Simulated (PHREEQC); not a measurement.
PHREEQC input (ion-association model, phreeqc.dat):

```
SOLUTION_MASTER_SPECIES
  Tma  Tma+  0  Tma  74.145  # tetramethylammonium, taken as a free cation
SOLUTION_SPECIES
  Tma+ = Tma+
    -log_k 0
    -gamma 4.0 0
SOLUTION 1
  temp 25
  units mmol/kgw
  pH 7 charge
  Tma 0.98
  S(6) 6.2
  K 12.4
  B 15.3
END
```

Output:

```
Initial solution 1.

-----------------------------Solution composition------------------------------

	Elements           Molality       Moles

	B                 1.530e-02   1.530e-02
	K                 1.240e-02   1.240e-02
	S(6)              6.200e-03   6.200e-03
	Tma               9.800e-04   9.800e-04

----------------------------Description of solution----------------------------

                                       pH  =   8.014      Charge balance
                                       pe  =   4.000
    Specific Conductance (µS/cm,  25°C)  = 1607
                        Density (g/cm³)  =   0.99837
                               Volume (L)  =   1.00374
                        Activity of water  =   0.999
                 Ionic strength (mol/kgw)  =   1.899e-02
                       Mass of water (kg)  =   1.000e+00
                 Total alkalinity (eq/kg)  =   9.800e-04
                       Temperature (°C)  =  25.00
                  Electrical balance (eq)  =  -2.277e-16
 Percent error, 100*(Cat-|An|)/(Cat+|An|)  =  -0.00
                               Iterations  =   9
                                  Total H  = 1.110574e+02
                                  Total O  = 5.557692e+01

----------------------------Distribution of species----------------------------

                                               Log       Log       Log    mole V
   Species          Molality    Activity  Molality  Activity     Gamma  cm³/mol

   OH-             1.201e-06   1.045e-06    -5.920    -5.981    -0.061     -3.99
   H+              1.086e-08   9.684e-09    -7.964    -8.014    -0.050      0.00
   H2O             5.551e+01   9.994e-01     1.744    -0.000     0.000     18.07
B             1.530e-02
   H3BO3           1.432e-02   1.438e-02    -1.844    -1.842     0.002     39.23
   H2BO3-          9.788e-04   8.547e-04    -3.009    -3.068    -0.059     (0)
H(0)          1.322e-27
   H2              6.610e-28   6.639e-28   -27.180   -27.178     0.002     28.61
K             1.240e-02
   K+              1.211e-02   1.054e-02    -1.917    -1.977    -0.060      9.10
   KSO4-           2.932e-04   2.575e-04    -3.533    -3.589    -0.056     34.20
O(0)          1.881e-38
   O2              9.406e-39   9.447e-39   -38.027   -38.025     0.002     30.40
S(6)          6.200e-03
   SO4-2           5.907e-03   3.478e-03    -2.229    -2.459    -0.230     14.91
   KSO4-           2.932e-04   2.575e-04    -3.533    -3.589    -0.056     34.20
   HSO4-           3.750e-09   3.275e-09    -8.426    -8.485    -0.059     40.38
Tma           9.800e-04
   Tma+            9.800e-04   8.545e-04    -3.009    -3.068    -0.060     (0)

------------------------------Saturation indices-------------------------------

  Phase               SI** log IAP   log K(298 K,   1 atm)

  H2(g)           -24.08    -27.18   -3.10  H2
  H2O(g)           -1.50     -0.00    1.50  H2O
  O2(g)           -35.13    -38.02   -2.89  O2

**For a gas, SI = log10(fugacity). Fugacity = pressure * phi / 1 atm.
  For ideal gases, phi = 1.
```

No solid was allowed to form. Complexes and solids missing from the database can't appear. (CH3)4N+ isn't in the database: it is added as a free cation with an ion size of 4 Å. Rows of some solids may be left out of the saturation table. The pe isn't typed and stays at its default of 4, so the indices of metals, sulfur and redox gases mean little. The printed conductance leaves out ions that have no diffusion coefficient in the database.
